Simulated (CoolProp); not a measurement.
A single-stage vapour-compression cycle with the fluid: evaporating at 276.15 K (dew point), condensing at 325.15 K (bubble point), superheat 5 K, subcooling 0 K, compressor efficiency 0.6, no pressure losses. The same conditions are run with several fluids, on thermodynamics alone (safety and materials aside).

Values from CoolProp's reference Helmholtz-energy equation of state of each fluid (R1234yf: Lemmon 2022; cis-2-butene: Lemmon 2005; R245fa: Akasaka 2015; R507A: Lemmon 2003; propane: Lemmon 2009; neopentane: Lemmon 2006). Blends and air are pseudo-pure fits.

### Question
Rank R1234yf, cis-2-butene, R245fa, R507A, propane, neopentane by cooling COP, highest first.

### Answer
cis-2-butene (2.80), R245fa (2.70), neopentane (2.60), propane (2.46), R1234yf (2.34), R507A (2.09)

```csv
fluid,pressure ratio,discharge temperature (K),refrigerating effect (kJ/kg),volumetric capacity (kJ/m³)
R1234yf,3.91,340.1,97.0,1840
cis-2-butene,4.78,359.3,311,764
R245fa,6.00,345.7,142,512
R507A,3.61,347.6,87.4,3000
propane,3.44,351.7,244,2690
neopentane,4.71,334.0,214,546
```
